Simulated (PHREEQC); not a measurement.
PHREEQC input (ion-association model, wateq4f.dat):

```
SOLUTION 1
  temp 50
  units mol/kgw
  pH 7 charge
  F 0.17
  Cl 0.0902
  Na 0.085
  K 0.0052
END
```

Output (species under 1e-08 mol/kgw left out):

```
Initial solution 1.

-----------------------------Solution composition------------------------------

	Elements           Molality       Moles

	Cl                9.020e-02   9.020e-02
	F                 1.700e-01   1.700e-01
	K                 5.200e-03   5.200e-03
	Na                8.500e-02   8.500e-02

----------------------------Description of solution----------------------------

                                       pH  =   2.023      Charge balance
                                       pe  =   4.000
                        Activity of water  =   0.994
                 Ionic strength (mol/kgw)  =   1.016e-01
                       Mass of water (kg)  =   1.000e+00
                 Total alkalinity (eq/kg)  =  -1.700e-01
                       Temperature (°C)  =  50.00
                  Electrical balance (eq)  =  -6.983e-14
 Percent error, 100*(Cat-|An|)/(Cat+|An|)  =  -0.00
                               Iterations  =   9
                                  Total H  = 1.111824e+02
                                  Total O  = 5.550622e+01

----------------------------Distribution of species----------------------------

                                               Log       Log       Log    mole V
   Species          Molality    Activity  Molality  Activity     Gamma  cm³/mol

   H+              1.158e-02   9.475e-03    -1.936    -2.023    -0.087      0.00
   H2O             5.551e+01   9.942e-01     1.744    -0.003     0.000     18.23
Cl            9.020e-02
   Cl-             9.020e-02   6.799e-02    -1.045    -1.168    -0.123     (0)
F             1.700e-01
   HF              1.230e-01   1.259e-01    -0.910    -0.900     0.010     (0)
   H2F2            1.571e-02   1.608e-02    -1.804    -1.794     0.010     (0)
   F-              7.360e-03   5.528e-03    -2.133    -2.257    -0.124     (0)
   HF2-            4.018e-03   3.018e-03    -2.396    -2.520    -0.124     (0)
   NaF             2.036e-04   2.084e-04    -3.691    -3.681     0.010     (0)
K             5.200e-03
   K+              5.200e-03   3.920e-03    -2.284    -2.407    -0.123     (0)
Na            8.500e-02
   Na+             8.480e-02   6.552e-02    -1.072    -1.184    -0.112     (0)
   NaF             2.036e-04   2.084e-04    -3.691    -3.681     0.010     (0)

------------------------------Saturation indices-------------------------------

  Phase               SI** log IAP   log K(323 K,   1 atm)

  H2(g)           -12.05    -15.30   -3.25  H2
  H2O(g)           -0.92     -0.00    0.91  H2O
  Halite           -3.99     -2.35    1.63  NaCl
  O2(g)           -51.32    -54.35   -3.03  O2

**For a gas, SI = log10(fugacity). Fugacity = pressure * phi / 1 atm.
  For ideal gases, phi = 1.
```

Precipitation was switched off in this run. wateq4f.dat counts part of the HF as a dimer, H2F2, which phreeqc.dat doesn't know; its constant is uncertain. Constants without temperature data keep their 25 °C values here. Rows of some solids may be left out of the saturation table. The pe isn't typed and stays at its default of 4, so the indices of metals, sulfur and redox gases mean little. Solids whose constants lack an enthalpy keep their 25 °C log K in the table.
